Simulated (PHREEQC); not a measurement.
Part of a PHREEQC output (ion-association model, wateq4f.dat) (species under 1e-09 mol/kgw left out):

```
Initial solution 1.

-----------------------------Solution composition------------------------------

	Elements           Molality       Moles

	C(4)              2.100e-04   2.100e-04
	Cl                1.220e-01   1.220e-01
	K                 1.000e-01   1.000e-01
	Mg                1.100e-02   1.100e-02
	Na                4.200e-04   4.200e-04

----------------------------Description of solution----------------------------

                                       pH  =   9.552      Charge balance
                                       pe  =   4.000
                        Activity of water  =   0.996
                 Ionic strength (mol/kgw)  =   1.332e-01
                       Mass of water (kg)  =   1.000e+00
                 Total alkalinity (eq/kg)  =   4.200e-04
                       Total CO2 (mol/kg)  =   2.100e-04
                       Temperature (°C)  =  25.00
                  Electrical balance (eq)  =  -1.136e-17
 Percent error, 100*(Cat-|An|)/(Cat+|An|)  =  -0.00
                               Iterations  =   8
                                  Total H  = 1.110127e+02
                                  Total O  = 5.550696e+01

----------------------------Distribution of species----------------------------

                                               Log       Log       Log    mole V
   Species          Molality    Activity  Molality  Activity     Gamma  cm³/mol

   OH-             4.811e-05   3.558e-05    -4.318    -4.449    -0.131     (0)
   H2O             5.551e+01   9.960e-01     1.744    -0.002     0.000     18.07
C(4)          2.100e-04
   HCO3-           1.101e-04   8.487e-05    -3.958    -4.071    -0.113     (0)
   MgCO3           5.408e-05   5.576e-05    -4.267    -4.254     0.013     (0)
   CO3-2           4.020e-05   1.420e-05    -4.396    -4.848    -0.452     (0)
   MgHCO3+         5.459e-06   4.086e-06    -5.263    -5.389    -0.126     (0)
   NaCO3-          1.103e-07   8.504e-08    -6.957    -7.070    -0.113     (0)
   CO2             5.207e-08   5.369e-08    -7.283    -7.270     0.013     (0)
   NaHCO3          1.489e-08   1.535e-08    -7.827    -7.814     0.013     (0)
Cl            1.220e-01
   Cl-             1.220e-01   9.063e-02    -0.914    -1.043    -0.129     (0)
K             1.000e-01
   K+              1.000e-01   7.428e-02    -1.000    -1.129    -0.129     (0)
Mg            1.100e-02
   Mg+2            1.087e-02   4.115e-03    -1.964    -2.386    -0.422     (0)
   MgOH+           6.755e-05   5.309e-05    -4.170    -4.275    -0.105     (0)
   MgCO3           5.408e-05   5.576e-05    -4.267    -4.254     0.013     (0)
   MgHCO3+         5.459e-06   4.086e-06    -5.263    -5.389    -0.126     (0)
Na            4.200e-04
   Na+             4.199e-04   3.216e-04    -3.377    -3.493    -0.116     (0)
   NaCO3-          1.103e-07   8.504e-08    -6.957    -7.070    -0.113     (0)
   NaHCO3          1.489e-08   1.535e-08    -7.827    -7.814     0.013     (0)

------------------------------Saturation indices-------------------------------

  Phase               SI** log IAP   log K(298 K,   1 atm)

  Brucite          -0.12     16.72   16.84  Mg(OH)2
  CO2(g)           -5.80     -7.27   -1.47  CO2
  H2(g)           -27.10    -30.25   -3.15  H2
  H2O(g)           -1.51     -0.00    1.51  H2O
  Halite           -6.12     -4.54    1.58  NaCl
  Magnesite         0.80     -7.23   -8.03  MgCO3
  Nahcolite        -7.02     -7.56   -0.55  NaHCO3
  Natron          -10.54    -11.85   -1.31  Na2CO3:10H2O
  O2(g)           -28.98    -31.87   -2.89  O2
  Thermonatrite   -11.96    -11.83    0.12  Na2CO3:H2O
  Trona           -18.61    -19.40   -0.80  NaHCO3:Na2CO3:2H2O

**For a gas, SI = log10(fugacity). Fugacity = pressure * phi / 1 atm.
  For ideal gases, phi = 1.
```

Problem. What share of the C does its main species hold, and what mean charge does dissolved C carry?

Solution. HCO3- holds 52 % of the C; over all its species the charge per C is -0.88.

Precipitation was switched off in this run. Saturation is exceeded, for instance for Magnesite (slow to form); the values hold only as long as no solid forms. Rows of some solids may be left out of the saturation table. The pe isn't typed and stays at its default of 4, so the indices of metals, sulfur and redox gases mean little.
